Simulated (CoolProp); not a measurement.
A single-stage vapour-compression cycle with the fluid: evaporating at 321.15 K (dew point), condensing at 390.15 K (bubble point), superheat 0 K, subcooling 5 K, compressor efficiency 0.7, no pressure losses. The same conditions are run with several fluids, on thermodynamics alone (safety and materials aside).

Values from CoolProp's reference Helmholtz-energy equation of state of each fluid (diethyl ether: Thol 2014; 1,2-dichloroethane: Thol 2015; R142b: Lemmon 2006; hexamethyldisiloxane (MM): Thol 2016; acetone: Lemmon 2006; cyclopentane: Gedanitz 2015).

Task: Rank diethyl ether, 1,2-dichloroethane, R142b, hexamethyldisiloxane (MM), acetone, cyclopentane by cooling COP, highest first.

Result: 1,2-dichloroethane (2.77), acetone (2.67), cyclopentane (2.54), diethyl ether (2.18), R142b (1.89), hexamethyldisiloxane (MM) (1.84)

```
fluid                      pressure ratio  discharge temperature (K)  refrigerating effect (kJ/kg)  volumetric capacity (kJ/m³)
-------------------------  --------------  -------------------------  ----------------------------  ---------------------------
diethyl ether                        5.92                      390.2                           182                          861
1,2-dichloroethane                   9.08                      428.2                           256                          276
R142b                                4.39                      400.8                          86.7                         2470
hexamethyldisiloxane (MM)            9.88                      390.2                          86.8                         86.8
acetone                              7.40                      421.0                           362                          628
cyclopentane                         6.29                      397.7                           255                          675
```

The compression ends wet for: diethyl ether; hexamethyldisiloxane (MM).
